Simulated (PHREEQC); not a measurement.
Solution (25 °C): 0.0089 mol NaH2PO4, 0.019 mol NaOH and 0.19 mol NaCl per kg of water. It is in equilibrium with CO2 at log p = -3.5 (atm). Otherwise closed; pH follows from the charge balance.

The numbers come from PHREEQC with the ion-association model, wateq4f.dat.

```
quantity                    before     after
------------------------  --------  --------
pH                            9.00      9.00
ionic strength (mol/kgw)     0.224     0.225
HCO3- (mol/kgw)            0.00643   0.00736
NaCO3- (mol/kgw)          0.000894  0.000485
CO3-2 (mol/kgw)           0.000747  0.000670
NaHCO3 (mol/kgw)          0.000404  0.000467
SI of Nahcolite (NaHCO3)     -2.57     -2.42
SI of Halite (NaCl)          -3.25     -3.23
```

**Question.** What was changed between the two runs?
A. NaOH from 0.019 to 0.19 mol/kgw
B. NaOH from 0.019 to 0.095 mol/kgw
C. 0.0096 mol/kgw Ca(OH)2 added
D. NaH2PO4 left out
E. temperature from 25 to 15 °C

**Answer.** E, temperature from 25 to 15 °C

This is a speciation only: nothing precipitates in the calculation. H3PO4, which wateq4f.dat lacks, is added to it with the constant of phreeqc.dat.
